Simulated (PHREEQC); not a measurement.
PHREEQC input (ion-association model, phreeqc.dat):

```
SOLUTION 1
  temp 25
  units mol/kgw
  pH 7 charge
  F 0.0674
  Si 0.0069
  P 0.15
END
```

Output (species under 1e-10 mol/kgw left out):

```
Initial solution 1.

-----------------------------Solution composition------------------------------

	Elements           Molality       Moles

	F                 6.740e-02   6.740e-02
	P                 1.500e-01   1.500e-01
	Si                6.900e-03   6.900e-03

----------------------------Description of solution----------------------------

                                       pH  =   1.441      Charge balance
                                       pe  =   4.000
    Specific Conductance (µS/cm,  25°C)  = 13705
                        Density (g/cm³)  =   1.00585
                               Volume (L)  =   1.01030
                        Activity of water  =   0.996
                 Ionic strength (mol/kgw)  =   4.927e-02
                       Mass of water (kg)  =   1.000e+00
                 Total alkalinity (eq/kg)  =  -2.174e-01
                       Temperature (°C)  =  25.00
                  Electrical balance (eq)  =  -2.038e-15
 Percent error, 100*(Cat-|An|)/(Cat+|An|)  =  -0.00
                               Iterations  =  12
                                  Total H  = 1.115022e+02
                                  Total O  = 5.610622e+01

----------------------------Distribution of species----------------------------

                                               Log       Log       Log    mole V
   Species          Molality    Activity  Molality  Activity     Gamma  cm³/mol

   H+              4.237e-02   3.620e-02    -1.373    -1.441    -0.068      0.00
   H2O             5.551e+01   9.962e-01     1.744    -0.002     0.000     18.07
F             6.740e-02
   HF              2.531e-02   2.560e-02    -1.597    -1.592     0.005     12.50
   SiF6-2          6.900e-03   3.214e-03    -2.161    -2.493    -0.332     43.29
   F-              5.803e-04   4.715e-04    -3.236    -3.327    -0.090     -1.14
   HF2-            5.633e-05   4.631e-05    -4.249    -4.334    -0.085     22.24
P             1.500e-01
   H3PO4           1.221e-01   1.235e-01    -0.913    -0.908     0.005     47.41
   H2PO4-          2.793e-02   2.317e-02    -1.554    -1.635    -0.081     33.44
   HPO4-2          8.531e-08   3.974e-08    -7.069    -7.401    -0.332      7.43
Si            6.900e-03
   SiF6-2          6.900e-03   3.214e-03    -2.161    -2.493    -0.332     43.29
   H4SiO4          1.096e-07   1.108e-07    -6.960    -6.955     0.005     52.08

------------------------------Saturation indices-------------------------------

  Phase               SI** log IAP   log K(298 K,   1 atm)

  Chalcedony       -3.40     -6.95   -3.55  SiO2
  H2(g)           -10.93    -14.03   -3.10  H2
  H2O(g)           -1.50     -0.00    1.50  H2O
  O2(g)           -61.43    -64.32   -2.89  O2
  Quartz           -2.97     -6.95   -3.98  SiO2
  SiO2(a)          -4.24     -6.95   -2.71  SiO2

**For a gas, SI = log10(fugacity). Fugacity = pressure * phi / 1 atm.
  For ideal gases, phi = 1.
```

No solid was allowed to form. SiF6-2 is the database's only silicon fluoride. Rows of some solids may be left out of the saturation table. The pe isn't typed and stays at its default of 4, so the indices of metals, sulfur and redox gases mean little. The printed conductance leaves out ions that have no diffusion coefficient in the database.
